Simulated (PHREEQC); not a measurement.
Part of a PHREEQC output (ion-association model, wateq4f.dat) (species under 1e-09 mol/kgw left out):

```
Initial solution 1.

-----------------------------Solution composition------------------------------

	Elements           Molality       Moles

	Cl                3.200e-01   3.200e-01
	Cu(2)             1.600e-01   1.600e-01
	Na                1.040e-04   1.040e-04
	S(6)              5.200e-05   5.200e-05

----------------------------Description of solution----------------------------

                                       pH  =   4.172      Charge balance
                                       pe  =   4.000
                        Activity of water  =   0.992
                 Ionic strength (mol/kgw)  =   4.217e-01
                       Mass of water (kg)  =   1.000e+00
                 Total alkalinity (eq/kg)  =   4.800e-13
                       Temperature (°C)  =  25.00
                  Electrical balance (eq)  =   4.495e-11
 Percent error, 100*(Cat-|An|)/(Cat+|An|)  =   0.00
                               Iterations  =   8
                                  Total H  = 1.110126e+02
                                  Total O  = 5.550651e+01

----------------------------Distribution of species----------------------------

                                               Log       Log       Log    mole V
   Species          Molality    Activity  Molality  Activity     Gamma  cm³/mol

   H+              8.742e-05   6.732e-05    -4.058    -4.172    -0.113      0.00
   H2O             5.551e+01   9.923e-01     1.744    -0.003     0.000     18.07
Cl            3.200e-01
   Cl-             2.901e-01   1.902e-01    -0.538    -0.721    -0.183     (0)
   CuCl+           2.667e-02   1.767e-02    -1.574    -1.753    -0.179     (0)
   CuCl2           1.638e-03   1.805e-03    -2.786    -2.744     0.042     (0)
   CuCl3-          1.838e-06   1.218e-06    -5.736    -5.914    -0.179     (0)
   CuCl4-2         5.080e-09   1.161e-09    -8.294    -8.935    -0.641     (0)
Cu(2)         1.600e-01
   Cu+2            1.316e-01   3.452e-02    -0.881    -1.462    -0.581     (0)
   CuCl+           2.667e-02   1.767e-02    -1.574    -1.753    -0.179     (0)
   CuCl2           1.638e-03   1.805e-03    -2.786    -2.744     0.042     (0)
   Cu2(OH)2+2      3.975e-05   1.133e-05    -4.401    -4.946    -0.545     (0)
   CuSO4           3.036e-05   3.345e-05    -4.518    -4.476     0.042     (0)
   CuOH+           7.679e-06   5.088e-06    -5.115    -5.293    -0.179     (0)
   CuCl3-          1.838e-06   1.218e-06    -5.736    -5.914    -0.179     (0)
   Cu(OH)2         1.422e-07   1.567e-07    -6.847    -6.805     0.042     (0)
   CuCl4-2         5.080e-09   1.161e-09    -8.294    -8.935    -0.641     (0)
Na            1.040e-04
   Na+             1.040e-04   7.412e-05    -3.983    -4.130    -0.147     (0)
   NaSO4-          2.513e-09   1.763e-09    -8.600    -8.754    -0.154     (0)
S(6)          5.200e-05
   CuSO4           3.036e-05   3.345e-05    -4.518    -4.476     0.042     (0)
   SO4-2           2.159e-05   4.746e-06    -4.666    -5.324    -0.658     (0)
   HSO4-           4.585e-08   3.107e-08    -7.339    -7.508    -0.169     (0)
   NaSO4-          2.513e-09   1.763e-09    -8.600    -8.754    -0.154     (0)

------------------------------Saturation indices-------------------------------

  Phase               SI** log IAP   log K(298 K,   1 atm)

  Antlerite        -1.33      6.96    8.29  Cu3(OH)4SO4
  Atacamite         1.52      8.86    7.34  Cu2(OH)3Cl
  Brochantite      -1.50     13.84   15.34  Cu4(OH)6SO4
  Chalcanthite     -4.16     -6.80   -2.64  CuSO4:5H2O
  Cu(OH)2          -1.76      6.88    8.64  Cu(OH)2
  CuOCuSO4        -11.44      0.09   11.53  CuO:CuSO4
  CuSO4            -9.80     -6.79    3.01  CuSO4
  H2(g)           -16.34    -19.49   -3.15  H2
  H2O(g)           -1.51     -0.00    1.51  H2O
  Halite           -6.43     -4.85    1.58  NaCl
  Langite          -2.95     13.84   16.79  Cu4(OH)6SO4:H2O
  Melanothallite   -6.63     -2.90    3.73  CuCl2
  Mirabilite      -12.50    -13.62   -1.11  Na2SO4:10H2O
  O2(g)           -50.51    -53.40   -2.89  O2
  Tenorite         -0.74      6.88    7.62  CuO
  Thenardite      -13.40    -13.58   -0.18  Na2SO4

**For a gas, SI = log10(fugacity). Fugacity = pressure * phi / 1 atm.
  For ideal gases, phi = 1.
```

Q: What share of the Cu does its main species hold, and what mean charge does dissolved Cu carry?

A: Cu+2 holds 82 % of the Cu; over all its species the charge per Cu is 1.81.

Precipitation was switched off in this run. Saturation is exceeded, for instance for Atacamite; the values hold only as long as no solid forms. Complexes and solids missing from the database can't appear. Rows of some solids may be left out of the saturation table. The pe isn't typed and stays at its default of 4, so the indices of metals, sulfur and redox gases mean little.
